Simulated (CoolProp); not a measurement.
The fluid at 293.15 K and 4.33 MPa (liquid) is heated at constant pressure to 369.5 K. The same conditions are run with several fluids, on thermodynamics alone (safety and materials aside).

Computed with CoolProp (reference Helmholtz-energy equation of state of each fluid (R1224YDZ: Akasaka 2023; R1234ze(Z): Akasaka 2019; chloromethane (R40): Thol 2014; tetradecamethylhexasiloxane (MD4M): Thol 2019; 1,2-dichloroethane: Thol 2015)).

Question: Rank R1224YDZ, R1234ze(Z), chloromethane (R40), tetradecamethylhexasiloxane (MD4M), 1,2-dichloroethane by heat (kJ/kg), highest first.

Answer: tetradecamethylhexasiloxane (MD4M) (136), chloromethane (R40) (132), R1234ze(Z) (104), 1,2-dichloroethane (101), R1224YDZ (92.2)

```tsv
fluid	final density (kg/m³)
R1224YDZ	1160
R1234ze(Z)	1030
chloromethane (R40)	746
tetradecamethylhexasiloxane (MD4M)	826
1,2-dichloroethane	1140
```
